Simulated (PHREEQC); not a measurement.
PHREEQC input (Pitzer model, pitzer.dat):

```
SOLUTION 1
  temp 25
  units mol/kgw
  pH 7 charge
  S(6) 0.075
  Na 0.075
END
```

Output (species under 1e-10 mol/kgw left out):

```
Initial solution 1.

-----------------------------Solution composition------------------------------

	Elements           Molality       Moles

	Na                7.500e-02   7.500e-02
	S(6)              7.500e-02   7.500e-02

----------------------------Description of solution----------------------------

                                       pH  =   1.552      Charge balance
                                       pe  =   4.000
    Specific Conductance (µS/cm,  25°C)  = 19488
                        Density (g/cm³)  =   1.00399
                               Volume (L)  =   1.00499
                        Activity of water  =   0.997
                 Ionic strength (mol/kgw)  =   1.525e-01
                       Mass of water (kg)  =   1.000e+00
                 Total alkalinity (eq/kg)  =  -7.500e-02
                       Temperature (°C)  =  25.00
                  Electrical balance (eq)  =  -1.330e-10
 Percent error, 100*(Cat-|An|)/(Cat+|An|)  =  -0.00
                               Iterations  =  15
                         Gamma iterations  =   3
                      Osmotic coefficient  =   0.85827
                         Density of water  =   0.99704
                                  Total H  = 1.110874e+02
                                  Total O  = 5.580622e+01

----------------------------Distribution of species----------------------------

                                                    MacInnes  MacInnes
                                MacInnes       Log       Log       Log    mole V
   Species          Molality    Activity  Molality  Activity     Gamma  cm³/mol

   H+              3.877e-02   2.803e-02    -1.411    -1.552    -0.141      0.00
   H2O             5.551e+01   9.971e-01     1.744    -0.001     0.000     18.07
Na            7.500e-02
   Na+             7.500e-02   5.550e-02    -1.125    -1.256    -0.131     -1.00
S(6)          7.500e-02
   SO4-2           3.877e-02   1.019e-02    -1.411    -1.992    -0.580     16.21
   HSO4-           3.623e-02   2.721e-02    -1.441    -1.565    -0.124     40.60

------------------------------Saturation indices-------------------------------

  Phase               SI** log IAP   log K(298 K,   1 atm)

  H2O(g)           -1.50     -0.00    1.50  H2O
  Mirabilite       -3.28     -4.52   -1.24  Na2SO4:10H2O
  Thenardite       -4.20     -4.50   -0.30  Na2SO4

**For a gas, SI = log10(fugacity). Fugacity = pressure * phi / 1 atm.
  For ideal gases, phi = 1.
```

No solid was allowed to form. Rows of some solids may be left out of the saturation table. The pe isn't typed and stays at its default of 4, so the indices of metals, sulfur and redox gases mean little.
